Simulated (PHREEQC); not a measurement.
PHREEQC input (ion-association model, wateq4f.dat):

```
SOLUTION 1
  temp 50
  units mol/kgw
  pH 7 charge
  F 0.029
  Cl 0.0342
  Ca 0.017
  K 0.0002
END
```

Output (species under 1e-12 mol/kgw left out):

```
Initial solution 1.

-----------------------------Solution composition------------------------------

	Elements           Molality       Moles

	Ca                1.700e-02   1.700e-02
	Cl                3.420e-02   3.420e-02
	F                 2.900e-02   2.900e-02
	K                 2.000e-04   2.000e-04

----------------------------Description of solution----------------------------

                                       pH  =   2.450      Charge balance
                                       pe  =   4.000
                        Activity of water  =   0.999
                 Ionic strength (mol/kgw)  =   5.465e-02
                       Mass of water (kg)  =   1.000e+00
                 Total alkalinity (eq/kg)  =  -2.900e-02
                       Temperature (°C)  =  50.00
                  Electrical balance (eq)  =  -2.787e-13
 Percent error, 100*(Cat-|An|)/(Cat+|An|)  =  -0.00
                               Iterations  =   7
                                  Total H  = 1.110414e+02
                                  Total O  = 5.550622e+01

----------------------------Distribution of species----------------------------

                                               Log       Log       Log    mole V
   Species          Molality    Activity  Molality  Activity     Gamma  cm³/mol

   H+              4.203e-03   3.548e-03    -2.376    -2.450    -0.074      0.00
   OH-             1.873e-11   1.494e-11   -10.728   -10.826    -0.098     (0)
   H2O             5.551e+01   9.986e-01     1.744    -0.001     0.000     18.23
Ca            1.700e-02
   Ca+2            1.663e-02   7.411e-03    -1.779    -2.130    -0.351     (0)
   CaF+            3.745e-04   3.061e-04    -3.427    -3.514    -0.088     (0)
Cl            3.420e-02
   Cl-             3.420e-02   2.733e-02    -1.466    -1.563    -0.097     (0)
F             2.900e-02
   HF              2.332e-02   2.362e-02    -1.632    -1.627     0.005     (0)
   F-              3.473e-03   2.770e-03    -2.459    -2.558    -0.098     (0)
   H2F2            5.590e-04   5.661e-04    -3.253    -3.247     0.005     (0)
   CaF+            3.745e-04   3.061e-04    -3.427    -3.514    -0.088     (0)
   HF2-            3.557e-04   2.837e-04    -3.449    -3.547    -0.098     (0)
K             2.000e-04
   K+              2.000e-04   1.598e-04    -3.699    -3.796    -0.097     (0)

------------------------------Saturation indices-------------------------------

  Phase               SI** log IAP   log K(323 K,   1 atm)

  Fluorite          3.12     -7.25  -10.37  CaF2
  H2(g)           -12.90    -16.15   -3.25  H2
  H2O(g)           -0.91     -0.00    0.91  H2O
  O2(g)           -49.61    -52.64   -3.03  O2
  Portlandite     -18.27      2.77   21.04  Ca(OH)2

**For a gas, SI = log10(fugacity). Fugacity = pressure * phi / 1 atm.
  For ideal gases, phi = 1.
```

Precipitation was switched off in this run. Examples of supersaturated solids here: Fluorite. Others may be too. Complexes and solids missing from the database can't appear. Away from 25 °C the constants follow the database's enthalpies or fits; those with neither stay at their 25 °C values. Rows of some solids may be left out of the saturation table. The pe isn't typed and stays at its default of 4, so the indices of metals, sulfur and redox gases mean little. Solids whose constants lack an enthalpy keep their 25 °C log K in the table.
